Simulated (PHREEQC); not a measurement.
Part of a PHREEQC output (ion-association model, phreeqc.dat) (species under 1e-09 mol/kgw left out):

```
Initial solution 1.

-----------------------------Solution composition------------------------------

	Elements           Molality       Moles

	F                 2.000e-01   2.000e-01
	Na                1.000e-01   1.000e-01

----------------------------Description of solution----------------------------

                                       pH  =   3.069      Charge balance
                                       pe  =   4.000
    Specific Conductance (µS/cm,  28°C)  = 8373
                        Density (g/cm³)  =   1.00109
                               Volume (L)  =   1.00510
                        Activity of water  =   0.995
                 Ionic strength (mol/kgw)  =   9.854e-02
                       Mass of water (kg)  =   1.000e+00
                 Total alkalinity (eq/kg)  =  -1.000e-01
                       Temperature (°C)  =  28.00
                  Electrical balance (eq)  =  -2.758e-17
 Percent error, 100*(Cat-|An|)/(Cat+|An|)  =  -0.00
                               Iterations  =   8
                                  Total H  = 1.111124e+02
                                  Total O  = 5.550622e+01

----------------------------Distribution of species----------------------------

                                               Log       Log       Log    mole V
   Species          Molality    Activity  Molality  Activity     Gamma  cm³/mol

   H+              1.033e-03   8.528e-04    -2.986    -3.069    -0.083      0.00
   H2O             5.551e+01   9.953e-01     1.744    -0.002     0.000     18.08
F             2.000e-01
   HF              7.631e-02   7.806e-02    -1.117    -1.108     0.010     12.63
   F-              7.588e-02   5.780e-02    -1.120    -1.238    -0.118     -1.02
   HF2-            2.266e-02   1.770e-02    -1.645    -1.752    -0.107     22.46
   NaF             2.489e-03   2.546e-03    -2.604    -2.594     0.010      7.37
Na            1.000e-01
   Na+             9.751e-02   7.654e-02    -1.011    -1.116    -0.105     -0.95
   NaF             2.489e-03   2.546e-03    -2.604    -2.594     0.010      7.37

------------------------------Saturation indices-------------------------------

  Phase               SI** log IAP   log K(301 K,   1 atm)

  H2(g)           -14.19    -17.30   -3.11  H2
  H2O(g)           -1.43     -0.00    1.43  H2O
  O2(g)           -53.91    -56.82   -2.91  O2

**For a gas, SI = log10(fugacity). Fugacity = pressure * phi / 1 atm.
  For ideal gases, phi = 1.
```

Task: What share of the Na does its main species hold, and what mean charge does dissolved Na carry?

Result: Na+ holds 98 % of the Na; over all its species the charge per Na is 0.98.

Precipitation was switched off in this run. Rows of some solids may be left out of the saturation table. The pe isn't typed and stays at its default of 4, so the indices of metals, sulfur and redox gases mean little. The printed conductance leaves out ions that have no diffusion coefficient in the database.
